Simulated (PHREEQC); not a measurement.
HCl is added in steps, without added water, to 1 kg of water holding 5.3 mmol/kgw NaOH and 0.44 mmol/kgw K2CO3, at 20 °C. Oxygen alone is held at its pressure in air (log pO2 = -0.68). CO2 from the air is kept out. Precipitation was switched off in this run.

Base run: PHREEQC, ion-association model, phreeqc.dat. Each further column changes one thing. The table gives pH.

```csv
HCl added (mol),base,NaOH left out,0.0069 mol/kgw Na2SO4 added,NaOH replaced by Na2SiF6 at the same molality,solids may form
0,11.85,10.43,11.82,___,11.85
0.00114,11.75,3.60,___,3.12,11.75
0.00266,11.55,2.77,11.52,___,11.55
0.0038,11.31,2.56,11.28,2.62,11.31
0.00494,10.79,2.42,___,2.48,10.79
0.00646,3.58,2.29,___,2.35,3.58
0.0076,2.88,___,3.02,___,2.88
```

Fill in the missing entries.


- 0, NaOH replaced by Na2SiF6 at the same molality: 3.43
- 0.00114, 0.0069 mol/kgw Na2SO4 added: 11.72
- 0.00266, NaOH replaced by Na2SiF6 at the same molality: 2.79
- 0.00494, 0.0069 mol/kgw Na2SO4 added: 10.74
- 0.00646, 0.0069 mol/kgw Na2SO4 added: 3.73
- 0.0076, NaOH left out: 2.21
- 0.0076, NaOH replaced by Na2SiF6 at the same molality: 2.27

 SiF6-2 is the database's only silicon fluoride. Solids allowed in the column 'solids may form': Halite, Sylvite.
